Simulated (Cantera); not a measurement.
**Dilute partial oxidation**

An isothermal, constant-pressure homogeneous reactor starts with 1.08 % C2H4, 0.551 % O2, 98.4 % N2, equivalence ratio 5.9, at 1623 K and 500000 Pa.

Computed with Cantera and GRI-Mech 3.0 (53 species, 325 reactions). GRI-Mech 3.0 was tuned for natural gas; its chemistry of ethylene as a main component is partial and can be far from experiment. GRI-Mech 3.0 stops at C3 and has no aromatics, soot or wall deposition, so with more carbon than oxygen in the feed, carbon stays in small species such as C2H2 where larger ones or solid carbon would form.

```tsv
t (s)	x C2H4	x O2	x H2	x C2H6	x H2O	x CH2O	x C2H2
0.000300	0.000572	0.000915	0.00892	1.36e-5	0.00281	5.25e-6	0.00667
0.000953	0.000126	0.000406	0.00914	5.92e-6	0.00324	1.58e-6	0.00685
0.00303	4.64e-5	0.000147	0.00909	2.12e-6	0.00346	4.89e-7	0.00679
0.00962	3.29e-5	3.50e-5	0.00907	7.67e-7	0.00352	1.25e-7	0.00673
0.0306	3.08e-5	1.90e-6	0.00920	4.69e-7	0.00348	3.59e-8	0.00671
0.0972	3.12e-5	3.44e-10	0.00958	3.57e-7	0.00330	2.70e-8	0.00671
0.309	3.23e-5	<1e-12	0.0103	2.23e-7	0.00295	1.96e-8	0.00664
0.981	3.37e-5	<1e-12	0.0115	1.30e-7	0.00234	1.08e-8	0.00634
3.12	3.51e-5	<1e-12	0.0134	6.36e-8	0.00127	3.45e-9	0.00576
9.90	3.60e-5	<1e-12	0.0152	2.04e-8	0.000267	6.26e-10	0.00522
31.5	3.63e-5	<1e-12	0.0158	1.05e-8	3.36e-6	3.67e-10	0.00510
100	3.63e-5	<1e-12	0.0158	1.04e-8	1.33e-7	3.65e-10	0.00510
```
x: mole fraction; the columns are a selection and need not sum to one.

Equilibrium at this temperature and pressure: C2H4 2.39e-6, O2 <1e-12, H2 0.0160, C2H6 6.94e-10, H2O 2.66e-8, CH2O 3.71e-10, C2H2 0.000330 (gas phase only).
